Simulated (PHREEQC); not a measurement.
NaOH is added in steps, without added water, to 1 kg of water holding 0.012 mol/kgw NH4HS, 0.0011 mol/kgw (NH4)2SiF6 and 0.058 mol/kgw HF, at 30 °C. The system is closed to oxygen. The system is closed to CO2. Precipitation was switched off in this run.

Base run: PHREEQC, ion-association model, phreeqc.dat. Each further column changes one thing. The table gives H4SiO4 (mol/kgw).

| NaOH added (mol) | base | metal-ligand complexes left out | database wateq4f.dat | all activity coefficients set to 1 |
|---|---|---|---|---|
| 0 | 1.38e-11 | 1.38e-11 | 2.38e-11 | 1.84e-11 |
| 0.0135 | 1.55e-11 | 1.53e-11 | 2.26e-11 | 2.13e-11 |
| 0.027 | 6.03e-11 | 5.93e-11 | 7.55e-11 | 8.73e-11 |
| 0.0405 | 4.94e-9 | 4.83e-9 | 5.31e-9 | 7.52e-9 |
| 0.054 | 0.00110 | 0.00110 | 0.00110 | 0.00110 |
| 0.0675 | 0.000916 | 0.000915 | 0.000923 | 0.000949 |
| 0.081 | 3.00e-5 | 3.00e-5 | 2.97e-5 | 2.92e-5 |

SiF6-2 is the database's only silicon fluoride. The polysulfide entries of wateq4f.dat were taken out for this run. wateq4f.dat counts part of the HF as a dimer, H2F2, which phreeqc.dat doesn't know; its constant is uncertain. phreeqc.dat and wateq4f.dat share most of their constants, so their agreement is no independent check.
